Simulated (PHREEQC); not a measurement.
PHREEQC input (ion-association model, phreeqc.dat):

```
SOLUTION 1
  temp 25
  units mol/kgw
  pH 7 charge
  S(6) 0.0142
  Cu(2) 0.0142
  Cl 0.03
END
```

Output (species under 1e-12 mol/kgw left out):

```
Initial solution 1.

-----------------------------Solution composition------------------------------

	Elements           Molality       Moles

	Cl                3.000e-02   3.000e-02
	Cu(2)             1.420e-02   1.420e-02
	S(6)              1.420e-02   1.420e-02

----------------------------Description of solution----------------------------

                                       pH  =   1.693      Charge balance
                                       pe  =   4.000
    Specific Conductance (µS/cm,  25°C)  = 10988
                        Density (g/cm³)  =   0.99979
                               Volume (L)  =   1.00358
                        Activity of water  =   0.999
                 Ionic strength (mol/kgw)  =   6.396e-02
                       Mass of water (kg)  =   1.000e+00
                 Total alkalinity (eq/kg)  =  -3.000e-02
                       Temperature (°C)  =  25.00
                  Electrical balance (eq)  =   1.964e-12
 Percent error, 100*(Cat-|An|)/(Cat+|An|)  =   0.00
                               Iterations  =   8
                                  Total H  = 1.110424e+02
                                  Total O  = 5.556302e+01

----------------------------Distribution of species----------------------------

                                               Log       Log       Log    mole V
   Species          Molality    Activity  Molality  Activity     Gamma  cm³/mol

   H+              2.402e-02   2.027e-02    -1.619    -1.693    -0.074      0.00
   H2O             5.551e+01   9.986e-01     1.744    -0.001     0.000     18.07
Cl            3.000e-02
   Cl-             2.959e-02   2.361e-02    -1.529    -1.627    -0.098     18.28
   CuCl+           4.053e-04   3.243e-04    -3.392    -3.489    -0.097      0.87
   CuCl2           4.051e-06   4.112e-06    -5.392    -5.386     0.006     31.02
   CuCl3-          4.304e-10   3.444e-10    -9.366    -9.463    -0.097     (0)
Cu(2)         1.420e-02
   Cu+2            1.128e-02   5.103e-03    -1.948    -2.292    -0.344    -26.06
   CuSO4           2.515e-03   2.552e-03    -2.599    -2.593     0.006     13.09
   CuCl+           4.053e-04   3.243e-04    -3.392    -3.489    -0.097      0.87
   CuCl2           4.051e-06   4.112e-06    -5.392    -5.386     0.006     31.02
   CuOH+           3.143e-09   2.515e-09    -8.503    -8.600    -0.097     (0)
   CuCl3-          4.304e-10   3.444e-10    -9.366    -9.463    -0.097     (0)
   Cu2(OH)2+2      6.527e-12   2.767e-12   -11.185   -11.558    -0.373     (0)
S(6)          1.420e-02
   HSO4-           5.981e-03   4.826e-03    -2.223    -2.316    -0.093     40.48
   SO4-2           5.704e-03   2.450e-03    -2.244    -2.611    -0.367     15.35
   CuSO4           2.515e-03   2.552e-03    -2.599    -2.593     0.006     13.09

------------------------------Saturation indices-------------------------------

  Phase               SI** log IAP   log K(298 K,   1 atm)

  H2(g)           -11.44    -14.54   -3.10  H2
  H2O(g)           -1.50     -0.00    1.50  H2O
  O2(g)           -60.42    -63.31   -2.89  O2

**For a gas, SI = log10(fugacity). Fugacity = pressure * phi / 1 atm.
  For ideal gases, phi = 1.
```

This is a speciation only: nothing precipitates in the calculation. Species that the database lacks are ignored. Rows of some solids may be left out of the saturation table. The pe isn't typed and stays at its default of 4, so the indices of metals, sulfur and redox gases mean little.
